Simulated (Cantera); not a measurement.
Cantera with NASA thermochemical tables; ideal gases at 1 bar, condensed phases pure. Values are per mole of reaction as written; species without (g) are pure solids or liquids, kept so even where they would boil at 1 bar.

2 Li(g) + N₂O(g) → Li₂O + N₂(g)

```tsv
T (K)	ΔH° (kJ)	ΔS° (J/K)	ΔG° (kJ)	log10 K
300	-998.9	-268.0	-918.5	159.92
575	-996.3	-262.2	-845.5	76.81
625	-995.6	-261.0	-832.4	69.57
675	-994.8	-259.9	-819.4	63.41
725	?	?	?	?
775	?	?	?	?
825	-992.3	-256.5	-780.7	49.43
```

**Question.** Complete the blanks.

**Answer.** 
- 725, ΔH° (kJ): -994.0
- 725, ΔS° (J/K): -258.7
- 725, ΔG° (kJ): -806.5
- 725, log10 K: 58.10
- 775, ΔH° (kJ): -993.2
- 775, ΔS° (J/K): -257.6
- 775, ΔG° (kJ): -793.5
- 775, log10 K: 53.48
